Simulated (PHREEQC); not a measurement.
PHREEQC input (ion-association model, phreeqc.dat):

```
SOLUTION 1
  temp 25
  units mol/kgw
  pH 7 charge
  S(6) 0.28
  Na 0.28
  K 0.0001
  Cl 0.000136
  Pb 6.8e-05
END
```

Output (species under 1e-10 mol/kgw left out):

```
Initial solution 1.

-----------------------------Solution composition------------------------------

	Elements           Molality       Moles

	Cl                1.360e-04   1.360e-04
	K                 1.000e-04   1.000e-04
	Na                2.800e-01   2.800e-01
	Pb                6.800e-05   6.800e-05
	S(6)              2.800e-01   2.800e-01

----------------------------Description of solution----------------------------

                                       pH  =   1.107      Charge balance
                                       pe  =   4.000
    Specific Conductance (µS/cm,  25°C)  = 48523
                        Density (g/cm³)  =   1.02154
                               Volume (L)  =   1.01185
                        Activity of water  =   0.989
                 Ionic strength (mol/kgw)  =   4.383e-01
                       Mass of water (kg)  =   1.000e+00
                 Total alkalinity (eq/kg)  =  -2.799e-01
                       Temperature (°C)  =  25.00
                  Electrical balance (eq)  =  -1.196e-12
 Percent error, 100*(Cat-|An|)/(Cat+|An|)  =  -0.00
                               Iterations  =   8
                                  Total H  = 1.112923e+02
                                  Total O  = 5.662622e+01

----------------------------Distribution of species----------------------------

                                               Log       Log       Log    mole V
   Species          Molality    Activity  Molality  Activity     Gamma  cm³/mol

   H+              1.018e-01   7.824e-02    -0.992    -1.107    -0.114      0.00
   H2O             5.551e+01   9.891e-01     1.744    -0.005     0.000     18.07
Cl            1.360e-04
   Cl-             1.360e-04   8.958e-05    -3.867    -4.048    -0.181     18.65
   PbCl+           2.177e-08   1.591e-08    -7.662    -7.798    -0.136      8.19
K             1.000e-04
   K+              8.990e-05   5.870e-05    -4.046    -4.231    -0.185      9.52
   KSO4-           1.010e-05   7.061e-06    -4.996    -5.151    -0.155     34.70
Na            2.800e-01
   Na+             2.573e-01   1.851e-01    -0.590    -0.733    -0.143     -0.68
   NaSO4-          2.271e-02   1.588e-02    -1.644    -1.799    -0.155     19.64
Pb            6.800e-05
   PbSO4           3.883e-05   4.296e-05    -4.411    -4.367     0.044     (0)
   Pb+2            1.563e-05   4.462e-06    -4.806    -5.350    -0.544    -14.39
   Pb(SO4)2-2      1.352e-05   3.859e-06    -4.869    -5.414    -0.544     (0)
   PbCl+           2.177e-08   1.591e-08    -7.662    -7.798    -0.136      8.19
S(6)          2.800e-01
   HSO4-           1.781e-01   1.302e-01    -0.749    -0.885    -0.136     40.83
   SO4-2           7.908e-02   1.712e-02    -1.102    -1.767    -0.665     16.89
   NaSO4-          2.271e-02   1.588e-02    -1.644    -1.799    -0.155     19.64
   PbSO4           3.883e-05   4.296e-05    -4.411    -4.367     0.044     (0)
   Pb(SO4)2-2      1.352e-05   3.859e-06    -4.869    -5.414    -0.544     (0)
   KSO4-           1.010e-05   7.061e-06    -4.996    -5.151    -0.155     34.70

------------------------------Saturation indices-------------------------------

  Phase               SI** log IAP   log K(298 K,   1 atm)

  Anglesite         0.67     -7.12   -7.79  PbSO4
  H2(g)           -10.26    -13.36   -3.10  H2
  H2O(g)           -1.51     -0.00    1.50  H2O
  Halite           -6.35     -4.78    1.57  NaCl
  O2(g)           -62.77    -65.66   -2.89  O2
  Pb(OH)2         -11.30     -3.15    8.15  Pb(OH)2
  Sylvite          -9.18     -8.28    0.90  KCl

**For a gas, SI = log10(fugacity). Fugacity = pressure * phi / 1 atm.
  For ideal gases, phi = 1.
```

No solid was allowed to form. Examples of supersaturated solids here: Anglesite. Others may be too. Rows of some solids may be left out of the saturation table. The pe isn't typed and stays at its default of 4, so the indices of metals, sulfur and redox gases mean little.
